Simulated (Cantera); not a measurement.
Mixture: C₂H₄ : O₂ : N₂ = 1 : 4.84 : 18.2 (molar parts), at 1.10 bar, adiabatic and at constant volume. Ignition delay is the time to a rise of 400 K.

Model: GRI-Mech 3.0 (53 species, 325 reactions), integrated in Cantera. GRI-Mech 3.0 was tuned for natural gas; its chemistry of ethylene as a main component is partial and can be far from experiment. Where the delays flatten at high temperature, the 400 K rule measures the pace of heat release, not the induction time.

Q: What does this change do: O2 4.84 to 1.8 parts?

A: 
```json
[
 {"quantity": "delay at 1175 K", "before": "0.602 ms", "after": "1.31 ms"},
 {"quantity": "delay at 1275 K", "before": "0.128 ms", "after": "0.188 ms"},
 {"quantity": "delay at 1375 K", "before": "61.1 µs", "after": "84.0 µs"},
 {"quantity": "delay at 1475 K", "before": "36.7 µs", "after": "50.6 µs"},
 {"quantity": "delay at 1575 K", "before": "24.6 µs", "after": "34.5 µs"},
 {"quantity": "apparent activation energy between 1525 and 1625 K", "before": "75 kJ/mol", "after": "71 kJ/mol"}
]
```
